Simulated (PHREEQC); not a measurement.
PHREEQC input (ion-association model, phreeqc.dat):

```
SOLUTION 1
  temp 25
  units mol/kgw
  pH 7 charge
  Li 0.0092
  Si 0.00029
  K 0.00082
  C(4) 0.00012
END
```

Output:

```
Initial solution 1.

-----------------------------Solution composition------------------------------

	Elements           Molality       Moles

	C(4)              1.200e-04   1.200e-04
	K                 8.200e-04   8.200e-04
	Li                9.200e-03   9.200e-03
	Si                2.900e-04   2.900e-04

----------------------------Description of solution----------------------------

                                       pH  =  11.925      Charge balance
                                       pe  =   4.000
    Specific Conductance (µS/cm,  25°C)  = 2148
                        Density (g/cm³)  =   0.99737
                               Volume (L)  =   1.00293
                        Activity of water  =   1.000
                 Ionic strength (mol/kgw)  =   1.016e-02
                       Mass of water (kg)  =   1.000e+00
                 Total alkalinity (eq/kg)  =   1.002e-02
                       Total CO2 (mol/kg)  =   1.200e-04
                       Temperature (°C)  =  25.00
                  Electrical balance (eq)  =  -6.765e-17
 Percent error, 100*(Cat-|An|)/(Cat+|An|)  =  -0.00
                               Iterations  =  11
                                  Total H  = 1.110228e+02
                                  Total O  = 5.551721e+01

----------------------------Distribution of species----------------------------

                                               Log       Log       Log    mole V
   Species          Molality    Activity  Molality  Activity     Gamma  cm³/mol

   OH-             9.474e-03   8.520e-03    -2.023    -2.070    -0.046     -4.03
   H+              1.301e-12   1.188e-12   -11.886   -11.925    -0.040      0.00
   H2O             5.551e+01   9.997e-01     1.744    -0.000     0.000     18.07
C(4)          1.200e-04
   CO3-2           1.178e-04   7.883e-05    -3.929    -4.103    -0.174     -5.01
   HCO3-           2.207e-06   1.996e-06    -5.656    -5.700    -0.044     24.77
   CO2             5.319e-12   5.332e-12   -11.274   -11.273     0.001     34.43
   (CO2)2          5.206e-25   5.218e-25   -24.284   -24.283     0.001     68.87
H(0)          1.992e-35
   H2              9.961e-36   9.984e-36   -35.002   -35.001     0.001     28.61
K             8.200e-04
   K+              8.200e-04   7.377e-04    -3.086    -3.132    -0.046      9.07
Li            9.200e-03
   Li+             9.200e-03   8.335e-03    -2.036    -2.079    -0.043     -1.34
O(0)          8.339e-23
   O2              4.169e-23   4.179e-23   -22.380   -22.379     0.001     30.40
Si            2.900e-04
   H3SiO4-         2.674e-04   2.409e-04    -3.573    -3.618    -0.045     28.04
   H2SiO4-2        2.062e-05   1.380e-05    -4.686    -4.860    -0.174     (0)
   H4SiO4          1.936e-06   1.940e-06    -5.713    -5.712     0.001     52.08

------------------------------Saturation indices-------------------------------

  Phase               SI** log IAP   log K(298 K,   1 atm)

  Chalcedony       -2.16     -5.71   -3.55  SiO2
  CO2(g)           -9.80    -11.27   -1.47  CO2
  H2(g)           -31.90    -35.00   -3.10  H2
  H2O(g)           -1.50     -0.00    1.50  H2O
  O2(g)           -19.49    -22.38   -2.89  O2
  Quartz           -1.73     -5.71   -3.98  SiO2
  SiO2(a)          -3.00     -5.71   -2.71  SiO2

**For a gas, SI = log10(fugacity). Fugacity = pressure * phi / 1 atm.
  For ideal gases, phi = 1.
```

This is a speciation only: nothing precipitates in the calculation. Rows of some solids may be left out of the saturation table. The pe isn't typed and stays at its default of 4, so the indices of metals, sulfur and redox gases mean little.
